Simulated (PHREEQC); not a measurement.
Part of a PHREEQC output (ion-association model, wateq4f.dat) (species under 1e-09 mol/kgw left out):

```
Initial solution 1.

-----------------------------Solution composition------------------------------

	Elements           Molality       Moles

	Cl                1.020e-01   1.020e-01
	Mn(2)             2.000e-04   2.000e-04
	N(5)              2.800e-03   2.800e-03
	Ni                5.100e-02   5.100e-02
	S(6)              2.000e-04   2.000e-04

----------------------------Description of solution----------------------------

                                       pH  =   2.646      Charge balance
                                       pe  =   4.000
                        Activity of water  =   0.997
                 Ionic strength (mol/kgw)  =   1.467e-01
                       Mass of water (kg)  =   1.000e+00
                 Total alkalinity (eq/kg)  =  -2.800e-03
                       Temperature (°C)  =  25.00
                  Electrical balance (eq)  =   8.319e-14
 Percent error, 100*(Cat-|An|)/(Cat+|An|)  =   0.00
                               Iterations  =   7
                                  Total H  = 1.110152e+02
                                  Total O  = 5.551542e+01

----------------------------Distribution of species----------------------------

                                               Log       Log       Log    mole V
   Species          Molality    Activity  Molality  Activity     Gamma  cm³/mol

   H+              2.791e-03   2.260e-03    -2.554    -2.646    -0.092      0.00
   H2O             5.551e+01   9.974e-01     1.744    -0.001     0.000     18.07
Cl            1.020e-01
   Cl-             9.691e-02   7.128e-02    -1.014    -1.147    -0.133     (0)
   NiCl+           3.667e-03   2.790e-03    -2.436    -2.554    -0.119     (0)
   NiCl2           6.980e-04   7.219e-04    -3.156    -3.142     0.015     (0)
   MnCl+           2.403e-05   1.823e-05    -4.619    -4.739    -0.120     (0)
   MnCl2           5.484e-07   5.673e-07    -6.261    -6.246     0.015     (0)
   MnCl3-          1.468e-08   1.114e-08    -7.833    -7.953    -0.120     (0)
Mn(2)         2.000e-04
   Mn+2            1.751e-04   6.279e-05    -3.757    -4.202    -0.445     (0)
   MnCl+           2.403e-05   1.823e-05    -4.619    -4.739    -0.120     (0)
   MnCl2           5.484e-07   5.673e-07    -6.261    -6.246     0.015     (0)
   MnSO4           3.427e-07   3.545e-07    -6.465    -6.450     0.015     (0)
   MnCl3-          1.468e-08   1.114e-08    -7.833    -7.953    -0.120     (0)
N(5)          2.800e-03
   NO3-            2.800e-03   2.020e-03    -2.553    -2.695    -0.142     (0)
Ni            5.100e-02
   Ni+2            4.654e-02   1.558e-02    -1.332    -1.807    -0.475     (0)
   NiCl+           3.667e-03   2.790e-03    -2.436    -2.554    -0.119     (0)
   NiCl2           6.980e-04   7.219e-04    -3.156    -3.142     0.015     (0)
   NiSO4           9.325e-05   9.646e-05    -4.030    -4.016     0.015     (0)
   NiOH+           1.248e-09   9.492e-10    -8.904    -9.023    -0.119     (0)
S(6)          2.000e-04
   SO4-2           9.711e-05   3.175e-05    -4.013    -4.498    -0.486     (0)
   NiSO4           9.325e-05   9.646e-05    -4.030    -4.016     0.015     (0)
   HSO4-           9.297e-06   6.976e-06    -5.032    -5.156    -0.125     (0)
   MnSO4           3.427e-07   3.545e-07    -6.465    -6.450     0.015     (0)

------------------------------Saturation indices-------------------------------

  Phase               SI** log IAP   log K(298 K,   1 atm)

  Birnessite      -29.22     14.38   43.60  MnO2
  Bunsenite        -8.97      3.48   12.45  NiO
  H2(g)           -13.29    -16.44   -3.15  H2
  H2O(g)           -1.51     -0.00    1.51  H2O
  Hausmannite     -44.47     16.56   61.03  Mn3O4
  Manganite       -17.61      7.73   25.34  MnOOH
  MnCl2:4H2O       -9.21     -6.50    2.71  MnCl2:4H2O
  MnSO4           -11.37     -8.70    2.67  MnSO4
  Morenosite       -3.95     -6.31   -2.36  NiSO4:7H2O
  Ni(OH)2          -7.32      3.48   10.80  Ni(OH)2
  Ni4(OH)6SO4     -27.86      4.14   32.00  Ni4(OH)6SO4
  Nsutite         -28.18     14.38   42.56  MnO2
  O2(g)           -56.61    -59.50   -2.89  O2
  Pyrochroite     -14.11      1.09   15.20  Mn(OH)2
  Pyrolusite      -27.00     14.38   41.38  MnO2
  Retgersite       -4.27     -6.31   -2.04  NiSO4:6H2O

**For a gas, SI = log10(fugacity). Fugacity = pressure * phi / 1 atm.
  For ideal gases, phi = 1.
```

Q: What share of the S does its main species hold, and what mean charge does dissolved S carry?

A: SO4-2 holds 49 % of the S; over all its species the charge per S is -1.02.

Precipitation was switched off in this run. Rows of some solids may be left out of the saturation table. The pe isn't typed and stays at its default of 4, so the indices of metals, sulfur and redox gases mean little.
